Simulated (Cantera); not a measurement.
Input: 1 mol SiC, 0.031 mol C, a varied amount of N2, held at 0.0900 Torr.

Points: T (K) = 1423, 1523, 1623, 1723, 1823, 1923, 2023, 2123, 2223, 2323, 2423, 2523, 2623; n(N2) (mol) = 0.49, 0.66, 0.89, 1.2, 1.6, 2.1, 2.9, 3.8.

Cantera's Mixture.equilibrate('TP', solver="vcs", rtol=1e-11, max_steps=5000) on the NASA tables stopped like this:

```
ERROR: FAILURE its = 5001!

*******************************************************************************
CanteraError thrown by MultiPhase::equilibrate:
VCS solver failed. Return code: -1
*******************************************************************************
```

Task: What got this run through?

Result: One answer among several that fit: The failure is numerical, not chemical. The same input converged with solver="gibbs", rtol=1e-10, max_steps=50000, and the result passed a check of the equilibrium conditions:
```
   1423       0.49  C(gr) + SiC(b)
   1423       0.66  C(gr) + SiC(b)
   1423       0.89  C(gr) + SiC(b)
   1423        1.2  C(gr) + SiC(b)
   1423        1.6  C(gr) + SiC(b)
   1423        2.1  C(gr) + SiC(b)
   1423        2.9  C(gr) + SiC(b)
   1423        3.8  C(gr) + SiC(b)
   1523       0.49  C(gr) + SiC(b)
   1523       0.66  C(gr) + SiC(b)
   1523       0.89  C(gr) + SiC(b)
   1523        1.2  C(gr) + SiC(b)
   1523        1.6  C(gr) + SiC(b)
   1523        2.1  C(gr) + SiC(b)
   1523        2.9  C(gr) + SiC(b)
   1523        3.8  C(gr) + SiC(b)
   1623       0.49  C(gr) + SiC(b)
   1623       0.66  C(gr) + SiC(b)
   1623       0.89  C(gr) + SiC(b)
   1623        1.2  C(gr) + SiC(b)
   1623        1.6  C(gr) + SiC(b)
   1623        2.1  C(gr) + SiC(b)
   1623        2.9  C(gr) + SiC(b)
   1623        3.8  C(gr) + SiC(b)
   1723       0.49  C(gr) + SiC(b)
   1723       0.66  C(gr) + SiC(b)
   1723       0.89  C(gr) + SiC(b)
   1723        1.2  C(gr) + SiC(b)
   1723        1.6  C(gr) + SiC(b)
   1723        2.1  C(gr) + SiC(b)
   1723        2.9  C(gr) + SiC(b)
   1723        3.8  C(gr) + SiC(b)
   1823       0.49  C(gr) + SiC(b)
   1823       0.66  C(gr) + SiC(b)
   1823       0.89  C(gr) + SiC(b)
   1823        1.2  C(gr) + SiC(b)
   1823        1.6  C(gr) + SiC(b)
   1823        2.1  C(gr) + SiC(b)
   1823        2.9  C(gr) + SiC(b)
   1823        3.8  C(gr) + SiC(b)
   1923       0.49  C(gr) + SiC(b)
   1923       0.66  C(gr) + SiC(b)
   1923       0.89  C(gr) + SiC(b)
   1923        1.2  C(gr) + SiC(b)
   1923        1.6  C(gr) + SiC(b)
   1923        2.1  C(gr) + SiC(b)
   1923        2.9  C(gr) + SiC(b)
   1923        3.8  C(gr) + SiC(b)
   2023       0.49  C(gr) + SiC(b)
   2023       0.66  C(gr) + SiC(b)
   2023       0.89  C(gr) + SiC(b)
   2023        1.2  C(gr) + SiC(b)
   2023        1.6  C(gr) + SiC(b)
   2023        2.1  C(gr) + SiC(b)
   2023        2.9  C(gr) + SiC(b)
   2023        3.8  C(gr) + SiC(b)
   2123       0.49  C(gr) + SiC(b)
   2123       0.66  C(gr) + SiC(b)
   2123       0.89  C(gr) + SiC(b)
   2123        1.2  C(gr) + SiC(b)
   2123        1.6  C(gr) + SiC(b)
   2123        2.1  C(gr) + SiC(b)
   2123        2.9  C(gr) + SiC(b)
   2123        3.8  C(gr) + SiC(b)
   2223       0.49  C(gr) + SiC(b)
   2223       0.66  C(gr) + SiC(b)
   2223       0.89  C(gr)
   2223        1.2  C(gr)
   2223        1.6  C(gr)
   2223        2.1  C(gr)
   2223        2.9  C(gr)
   2223        3.8  C(gr)
   2323       0.49  C(gr)
   2323       0.66  C(gr)
   2323       0.89  C(gr)
   2323        1.2  C(gr)
   2323        1.6  C(gr)
   2323        2.1  C(gr)
   2323        2.9  C(gr)
   2323        3.8  C(gr)
   2423       0.49  C(gr)
   2423       0.66  C(gr)
   2423       0.89  C(gr)
   2423        1.2  C(gr)
   2423        1.6  C(gr)
   2423        2.1  C(gr)
   2423        2.9  C(gr)
   2423        3.8  C(gr)
   2523       0.49  C(gr)
   2523       0.66  C(gr)
   2523       0.89  C(gr)
   2523        1.2  C(gr)
   2523        1.6  C(gr)
   2523        2.1  C(gr)
   2523        2.9  C(gr)
   2523        3.8  C(gr)
   2623       0.49  C(gr)
   2623       0.66  C(gr)
   2623       0.89  C(gr)
   2623        1.2  C(gr)
   2623        1.6  C(gr)
   2623        2.1  C(gr)
   2623        2.9  C(gr)
   2623        3.8  gas only
```

The gas is ideal and each condensed phase is pure.
